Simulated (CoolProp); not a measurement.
A single-stage vapour-compression cycle with CF3OCH3 (HFE-143m): evaporating at 257.15 K (dew point), condensing at 307.15 K (bubble point), superheat 5 K, subcooling 5 K, compressor efficiency 0.7, no pressure losses. Each further row changes one setting.

Model: reference Helmholtz-energy equation of state, Akasaka 2012, in CoolProp.

```
case                              cooling COP  pressure ratio  discharge temperature (K)  refrigerating effect (kJ/kg)  volumetric capacity (kJ/m³)
--------------------------------  -----------  --------------  -------------------------  ----------------------------  ---------------------------
as stated                                2.93            5.31                      328.3                           150                         1020
evaporating temperature 262.15 K         3.40            4.35                      326.0                           153                         1260
condensing temperature 302.15 K          3.36            4.62                      322.5                           157                         1070
subcooling 10 K                          3.08            5.31                      328.3                           157                         1070
superheat 15 K                           2.96            5.31                      338.9                           159                         1030
compressor efficiency 0.6                2.51            5.31                      336.0                           150                         1020
```
